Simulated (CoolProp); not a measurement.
Values from CoolProp's reference Helmholtz-energy equation of state, Akasaka 2012.

Problem. Give the vapour pressure (bar), vapour density (kg/m³), liquid cp (kJ/(kg K)) of saturated CF3OCH3 (HFE-143m) at 289 K.

Solution. 
| T (K) | p (bar) | vapour density (kg/m³) | liquid cp (kJ/(kg K)) |
|---|---|---|---|
| 289 | 4.35 | 20.8 | 1.44 |
